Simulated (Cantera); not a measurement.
An adiabatic, constant-volume homogeneous reactor starts with C2H4 : O2 : N2 = 1 : 2.14 : 8.06 (molar parts), at 1375 K and 500000 Pa. Integrator tolerance rtol = 1e-08.

Computed with Cantera and GRI-Mech 3.0 (53 species, 325 reactions). GRI-Mech 3.0 was tuned for natural gas; its chemistry of ethylene as a main component is partial and can be far from experiment. Above 3000 K some thermodynamic fits are extrapolated.

Problem. What does this change do: pressure from 500000 Pa to 200000 Pa?

Solution. 
```json
[
 {"quantity": "time of steepest temperature rise", "before": "22.8 µs", "after": "34.7 µs"},
 {"quantity": "temperature at 0.200 s", "before": "3193 K", "after": "3105 K"},
 {"quantity": "equilibrium temperature", "before": "3193 K", "after": "3105 K"},
 {"quantity": "x(C2H4) at 0.200 s", "before": "<1e-12 (gas-phase equilibrium <1e-12)", "after": "<1e-12 (gas-phase equilibrium <1e-12)"},
 {"quantity": "x(O2) at 0.200 s", "before": "0.00401 (gas-phase equilibrium 0.00401)", "after": "0.00517 (gas-phase equilibrium 0.00517)"},
 {"quantity": "x(CO) at 0.200 s", "before": "0.119 (gas-phase equilibrium 0.119)", "after": "0.120 (gas-phase equilibrium 0.120)"},
 {"quantity": "x(H2O) at 0.200 s", "before": "0.107 (gas-phase equilibrium 0.107)", "after": "0.102 (gas-phase equilibrium 0.102)"},
 {"quantity": "x(H) at 0.200 s", "before": "0.0153 (gas-phase equilibrium 0.0153)", "after": "0.0194 (gas-phase equilibrium 0.0194)"},
 {"quantity": "x(HCO) at 0.200 s", "before": "1.48e-6 (gas-phase equilibrium 1.48e-6)", "after": "8.06e-7 (gas-phase equilibrium 8.06e-7)"}
]
```

Problem. What does this change do: constant pressure in place of constant volume?

Solution. 
```json
[
 {"quantity": "time of steepest temperature rise", "before": "22.8 µs", "after": "24.0 µs"},
 {"quantity": "temperature at 0.200 s", "before": "3193 K", "after": "2927 K"},
 {"quantity": "equilibrium temperature", "before": "3193 K", "after": "2927 K"},
 {"quantity": "x(C2H4) at 0.200 s", "before": "<1e-12 (gas-phase equilibrium <1e-12)", "after": "<1e-12 (gas-phase equilibrium <1e-12)"},
 {"quantity": "x(O2) at 0.200 s", "before": "0.00401 (gas-phase equilibrium 0.00401)", "after": "0.00239 (gas-phase equilibrium 0.00239)"},
 {"quantity": "x(CO) at 0.200 s", "before": "0.119 (gas-phase equilibrium 0.119)", "after": "0.114 (gas-phase equilibrium 0.114)"},
 {"quantity": "x(H2O) at 0.200 s", "before": "0.107 (gas-phase equilibrium 0.107)", "after": "0.115 (gas-phase equilibrium 0.115)"},
 {"quantity": "x(H) at 0.200 s", "before": "0.0153 (gas-phase equilibrium 0.0153)", "after": "0.0109 (gas-phase equilibrium 0.0109)"},
 {"quantity": "x(HCO) at 0.200 s", "before": "1.48e-6 (gas-phase equilibrium 1.48e-6)", "after": "5.12e-7 (gas-phase equilibrium 5.12e-7)"}
]
```
